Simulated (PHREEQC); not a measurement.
Predominance of Fe at 25 °C: total Fe 4e-06 mol/kgw, in an inert sodium salt; pH is set by adding NaOH or an inert acid, and the ionic strength runs from 0.10 to 0.42 mol/kgw over the map. No CO2 enters from the air. The second axis is log10 of total P in mol/kgw; Fe is present as Fe(3), under 0.21 atm of O2. Only these solids could form: Hematite, Strengite.  Each point names the form that holds most of the Fe.

Model: ion-association model, wateq4f.dat, run in PHREEQC.

```
log total P | pH from 1 to 9 in steps of 0.67
  -1.2 | b b b d a a a a a a a a a
  -1.7 | b b b a a a a a a a a a a
  -2.2 | b b b a a a a a a a a a a
  -2.7 | b b a a a a a a a a a a a
  -3.2 | b b a a a a a a a a a a a
  -3.7 | b b a a a a a a a a a a a
  -4.2 | c a a a a a a a a a a a a
  -4.7 | c a a a a a a a a a a a a
  -5.2 | c a a a a a a a a a a a a
  -5.7 | c a a a a a a a a a a a a
  -6.2 | c a a a a a a a a a a a a
  -6.7 | c a a a a a a a a a a a a
  -7.2 | c a a a a a a a a a a a a
```

Key: a = Hematite (solid), b = FeH2PO4+2, c = Fe+3, d = Strengite (solid).

Phases and species missing from the database can't appear, and slow reactions may keep a real system off this map. H3PO4, which wateq4f.dat lacks, is added to it with the constant of phreeqc.dat.
